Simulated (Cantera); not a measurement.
Cantera run:

```python
import numpy as np
import cantera as ct

gas_names = """
    O2 S2
""".split()
cond_names = """
    Fe(c) FeO(s) FeS(L) Fe2O3(s) Fe3O4(s)
""".split()


def load(file, names, dense=False):
    # The tables refer to 1 bar. Condensed volumes are neglected.
    table = {s.name: s for s in ct.Species.list_from_file(file)}
    out = []
    for n in names:
        d = dict(table[n].input_data)
        d["thermo"] = dict(d["thermo"], **{"reference-pressure": 1e5})
        if dense:
            d["equation-of-state"] = {"model": "constant-volume", "density": "1e6 g/cm^3"}
        out.append(ct.Species.from_dict(d))
    return out


species = {s.name: s for s in load("nasa_gas.yaml", gas_names) + load("nasa_condensed.yaml", cond_names)}
T = 1525
g = {n: (s.thermo.h(T) - T * s.thermo.s(T)) / (ct.gas_constant * T * np.log(10)) for n, s in species.items()}
valid = cond_names  # the entries whose range holds T


def stable(la, lb):
    # potentials (over RT ln 10) of the two non-metals from log10 p(O2) and log10 p(S2) in bar
    mu = {}
    mu["O"] = (g["O2"] + la) / 2
    mu["S"] = (g["S2"] + lb) / 2
    cost = {}
    for n in valid:
        c = species[n].composition
        cost[n] = (g[n] - sum(c.get(e, 0) * m for e, m in mu.items())) / c["Fe"]
    return min(cost, key=cost.get)


results = []
for lb in [0, -1.1, -2.2, -3.3, -4.4, -5.6, -6.7, -7.8, -8.9, -10]:
    row = [stable(la, lb) for la in [-21, -19.3, -17.6, -15.9, -14.2, -12.5, -10.8, -9.2, -7.5, -5.8, -4.1, -2.4, -0.7, 1]]
    results.append(row)
    print(f"{lb:6.1f}  " + " ".join(f"{valid.index(n):x}" for n in row))
print("key: " + ", ".join(f"{i:x} {n}" for i, n in enumerate(valid)))
```

Result:

```
   0.0  2 2 2 2 2 2 2 2 2 4 4 4 3 3
  -1.1  2 2 2 2 2 2 2 2 4 4 4 4 3 3
  -2.2  2 2 2 2 2 2 2 1 4 4 4 4 3 3
  -3.3  2 2 2 2 2 2 2 1 4 4 4 4 3 3
  -4.4  2 2 2 2 2 2 1 1 4 4 4 4 3 3
  -5.6  0 0 0 0 0 0 1 1 4 4 4 4 3 3
  -6.7  0 0 0 0 0 0 1 1 4 4 4 4 3 3
  -7.8  0 0 0 0 0 0 1 1 4 4 4 4 3 3
  -8.9  0 0 0 0 0 0 1 1 4 4 4 4 3 3
 -10.0  0 0 0 0 0 0 1 1 4 4 4 4 3 3
key: 0 Fe(c), 1 FeO(s), 2 FeS(L), 3 Fe2O3(s), 4 Fe3O4(s)
```

Source: NASA polynomial tables (part measured, part estimated), evaluated in Cantera. FeO, FeS: taken at fixed stoichiometry. Part of the grid cannot be reached: there another gas would pass 10 bar, or a non-metal would condense.
